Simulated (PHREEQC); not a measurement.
PHREEQC input (ion-association model, wateq4f.dat):

```
SOLUTION 1
  temp 20
  units mmol/kgw
  pH 7 charge
  N(5) 5.2
  Pb 2.6
  Br 1.4
  K 1.4
END
```

Output (species under 1e-12 mol/kgw left out):

```
Initial solution 1.

-----------------------------Solution composition------------------------------

	Elements           Molality       Moles

	Br                1.400e-03   1.400e-03
	K                 1.400e-03   1.400e-03
	N(5)              5.200e-03   5.200e-03
	Pb                2.600e-03   2.600e-03

----------------------------Description of solution----------------------------

                                       pH  =   5.234      Charge balance
                                       pe  =   4.000
                        Activity of water  =   1.000
                 Ionic strength (mol/kgw)  =   8.730e-03
                       Mass of water (kg)  =   1.000e+00
                 Total alkalinity (eq/kg)  =   3.104e-15
                       Temperature (°C)  =  20.00
                  Electrical balance (eq)  =   4.306e-14
 Percent error, 100*(Cat-|An|)/(Cat+|An|)  =   0.00
                               Iterations  =   7
                                  Total H  = 1.110124e+02
                                  Total O  = 5.552182e+01

----------------------------Distribution of species----------------------------

                                               Log       Log       Log    mole V
   Species          Molality    Activity  Molality  Activity     Gamma  cm³/mol

   H+              6.361e-06   5.841e-06    -5.196    -5.234    -0.037      0.00
   OH-             1.282e-09   1.162e-09    -8.892    -8.935    -0.043     (0)
   H2O             5.551e+01   9.998e-01     1.744    -0.000     0.000     18.05
Br            1.400e-03
   Br-             1.288e-03   1.169e-03    -2.890    -2.932    -0.042     (0)
   PbBr+           1.120e-04   1.017e-04    -3.951    -3.993    -0.042     (0)
   PbBr2           6.034e-08   6.046e-08    -7.219    -7.219     0.001     (0)
K             1.400e-03
   K+              1.400e-03   1.269e-03    -2.854    -2.896    -0.043     (0)
N(5)          5.200e-03
   NO3-            5.080e-03   4.598e-03    -2.294    -2.337    -0.043     (0)
   PbNO3+          1.202e-04   1.092e-04    -3.920    -3.962    -0.042     (0)
Pb            2.600e-03
   Pb+2            2.361e-03   1.605e-03    -2.627    -2.794    -0.168     (0)
   PbNO3+          1.202e-04   1.092e-04    -3.920    -3.962    -0.042     (0)
   PbBr+           1.120e-04   1.017e-04    -3.951    -3.993    -0.042     (0)
   PbOH+           5.900e-06   5.358e-06    -5.229    -5.271    -0.042     (0)
   Pb2OH+3         4.587e-07   1.925e-07    -6.339    -6.716    -0.377     (0)
   PbBr2           6.034e-08   6.046e-08    -7.219    -7.219     0.001     (0)
   Pb(OH)2         3.561e-10   3.568e-10    -9.448    -9.448     0.001     (0)
   Pb3(OH)4+2      3.211e-12   2.183e-12   -11.493   -11.661    -0.168     (0)

------------------------------Saturation indices-------------------------------

  Phase               SI** log IAP   log K(293 K,   1 atm)

  H2(g)           -18.47    -21.60   -3.13  H2
  H2O(g)           -1.64     -0.00    1.64  H2O
  Litharge         -5.25      7.67   12.92  PbO
  Massicot         -5.45      7.67   13.12  PbO
  Minium          -33.49     41.48   74.97  Pb3O4
  O2(g)           -47.98    -50.83   -2.85  O2
  Pb(OH)2          -0.65      7.67    8.32  Pb(OH)2
  Pb2O(OH)2       -10.86     15.34   26.20  PbO:Pb(OH)2
  Pb2O3           -27.23     33.81   61.04  Pb2O3
  PbMetal         -15.06    -10.79    4.26  Pb
  PbO:0.3H2O       -5.31      7.67   12.98  PbO:0.33H2O
  Plattnerite     -24.04     26.14   50.18  PbO2

**For a gas, SI = log10(fugacity). Fugacity = pressure * phi / 1 atm.
  For ideal gases, phi = 1.
```

Precipitation was switched off in this run. Rows of some solids may be left out of the saturation table. The pe isn't typed and stays at its default of 4, so the indices of metals, sulfur and redox gases mean little.
